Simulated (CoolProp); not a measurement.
The fluid at 198.23 K and 0.524 MPa flows at 0.19 m/s in a round tube of 20 mm bore and 0.25 µm roughness, fully developed (64/Re and Nu = 3.66 if laminar; Colebrook and Gnielinski if turbulent). The same conditions are run with several fluids, on thermodynamics alone (safety and materials aside).

Values from CoolProp's reference Helmholtz-energy equation of state of each fluid (C3F8 (R218): Lemmon 2006; R152A: Outcalt 1996; R1234yf: Lemmon 2022; ethanol: Schroeder 2014).

**Question.** Rank C3F8 (R218), R152A, R1234yf, ethanol by Reynolds number, highest first.

**Answer.** R1234yf (8830), C3F8 (R218) (7450), R152A (6480), ethanol (212)

| fluid | Darcy friction factor | pressure drop (Pa/m) | heat-transfer coefficient (W/(m² K)) | mass flow (kg/h) |
|---|---|---|---|---|
| C3F8 (R218) | 0.0334 | 53.0 | 253 | 377 |
| R152A | 0.0348 | 34.9 | 385 | 239 |
| R1234yf | 0.0319 | 39.9 | 341 | 297 |
| ethanol | 0.302 | 237 | 35.8 | 187 |

Transport values come from each fluid's own correlations; those of C3F8 (R218), R152A, R1234yf are estimates that may be off by 10 % or more.
